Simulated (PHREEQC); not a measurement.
2.5 mol of Quartz (SiO2) reacts with 1 kg of water at 80 °C by the database's rate law, with 81 m² per mol, salt factor 1. O2 is buffered at 0.21 atm. The system is closed to CO2. Nothing may precipitate in this run.

Base run: PHREEQC, ion-association model, phreeqc.dat. Each further column changes one thing. The table gives dissolved Si (mol/kgw).

| time (s) | base | surface area ten times larger | temperature from 80 to 95 °C |
|---|---|---|---|
| 10000 | 1.16e-5 | (withheld) | 3.98e-5 |
| 25100 | 2.86e-5 | 0.000223 | (withheld) |
| 63100 | 6.89e-5 | 0.000389 | (withheld) |
| 158000 | 0.000155 | 0.000493 | 0.000426 |
| 398000 | 0.000305 | 0.000505 | (withheld) |
| 631000 | 0.000389 | 0.000505 | 0.000696 |
| 1580000 | 0.000493 | 0.000505 | 0.000716 |
| 3980000 | 0.000505 | 0.000505 | 0.000716 |
| 1.00e7 | 0.000505 | 0.000505 | 0.000716 |

Complete the blanks.


- 10000, surface area ten times larger: 0.000105
- 25100, temperature from 80 to 95 °C: 9.57e-5
- 63100, temperature from 80 to 95 °C: 0.000217
- 398000, temperature from 80 to 95 °C: 0.000642

Away from 25 °C the constants follow the database's enthalpies or fits; those with neither stay at their 25 °C values.
